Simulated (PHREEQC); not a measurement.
NaOH is added in steps, without added water, to 1 kg of water holding 0.002 mol CdCl2, 0.0021 mol KCl and 0.015 mol H2SO4, at 20 °C. Oxygen is held at 0.21 atm. CO2 from the air is kept out. The run lets Cd(OH)2, CdOHCl, Halite, Mirabilite precipitate or redissolve, and no other solid.

Base run: PHREEQC, ion-association model, wateq4f.dat. Each further column changes one thing. The table gives pH.

| NaOH added (mol) | base | CdCl2 from 0.002 to 0.01 mol/kgw | H2SO4 replaced by CuSO4 at the same molality | no solid may form |
|---|---|---|---|---|
| 0 | 1.71 | 1.70 | ? | 1.71 |
| 0.003083 | 1.76 | 1.75 | ? | 1.76 |
| 0.006167 | 1.82 | 1.81 | 4.49 | 1.82 |
| 0.00925 | 1.88 | 1.87 | ? | 1.88 |
| 0.01233 | 1.96 | 1.95 | 4.68 | 1.96 |
| 0.01542 | 2.05 | 2.04 | ? | 2.05 |
| 0.0185 | 2.16 | 2.15 | 5.21 | 2.16 |
| 0.02158 | 2.31 | 2.29 | 5.39 | 2.31 |
| 0.02467 | 2.52 | 2.49 | 8.66 | 2.52 |
| 0.02775 | 2.90 | 2.88 | 8.86 | 2.90 |
| 0.03083 | 8.56 | ? | 8.88 | 9.94 |
| 0.03392 | 9.33 | 8.26 | 9.33 | 10.99 |
| 0.037 | 11.55 | 8.31 | 11.55 | ? |

### Question
Fill in the missing entries.

### Answer

- 0, H2SO4 replaced by CuSO4 at the same molality: 4.38
- 0.003083, H2SO4 replaced by CuSO4 at the same molality: 4.43
- 0.00925, H2SO4 replaced by CuSO4 at the same molality: 4.57
- 0.01542, H2SO4 replaced by CuSO4 at the same molality: 4.84
- 0.03083, CdCl2 from 0.002 to 0.01 mol/kgw: 8.21
- 0.037, no solid may form: 11.58

 The database's constant for dissolved Cu(OH)2 is higher than later reviews accept. In at least one series the solution becomes supersaturated in solids that the run did not let form, among them Cd(OH)2, CdOHCl. Solids allowed in the column 'H2SO4 replaced by CuSO4 at the same molality': Cu(OH)2, Brochantite, Antlerite, Atacamite, Cd(OH)2, CdOHCl, Halite, Mirabilite, Chalcanthite.
